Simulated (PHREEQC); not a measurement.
Model water analysis in mg/L, 25 °C, pH 3.79, pe 10.6: Na 13.2; K 1.34; Ca 72.2; Mg 31.6; Cl 60.5; S(6) as SO4 257; Pb 8.08; Ba 0.876; F 3.24; Zn 4.51; Li 0.0331.

Cl is adjusted to close the charge balance.
Valence states are taken as typed.

Computed with PHREEQC (ion-association model, wateq4f.dat).

Task: Give the saturation index SI = log(IAP/K) of Larnakite (PbO:PbSO4), Fluorite (CaF2), Pb(OH)2 (Pb(OH)2), before anything precipitates. Which could form?

Result: Larnakite -4.57; Fluorite -0.24; Pb(OH)2 -5.36. All of them are undersaturated. (pH 3.79.)
